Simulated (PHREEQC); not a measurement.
# Acid mine or pickling water: an equilibrium model

Synthetic water in mg/kgw, 48 °C, pH 2.11, pe 8.6:

```json
[
 {"constituent": "Na", "mg/kgw": "138"},
 {"constituent": "K", "mg/kgw": "45.5"},
 {"constituent": "Ca", "mg/kgw": "93.4"},
 {"constituent": "Mg", "mg/kgw": "12.2"},
 {"constituent": "Cl", "mg/kgw": "161"},
 {"constituent": "S(6) as SO4", "mg/kgw": "1140"},
 {"constituent": "Ba", "mg/kgw": "0.696"},
 {"constituent": "Mn(2)", "mg/kgw": "0.0941"},
 {"constituent": "B", "mg/kgw": "0.0205"}
]
```

Valence states are taken as typed.

The numbers come from PHREEQC with the ion-association model, phreeqc.dat.

Precipitation was switched off in this run.

Q: Estimate the ionic strength.

A: ionic strength 0.0288 mol/kgw.

Q: In which forms is Ca present?

A: Ca+2 73 %, CaSO4 25 %, CaHSO4+ 2.2 % of the Ca.

Examples of supersaturated solids here: Barite. Others may be too. Species that the database lacks are ignored. Constants without temperature data keep their 25 °C values here.
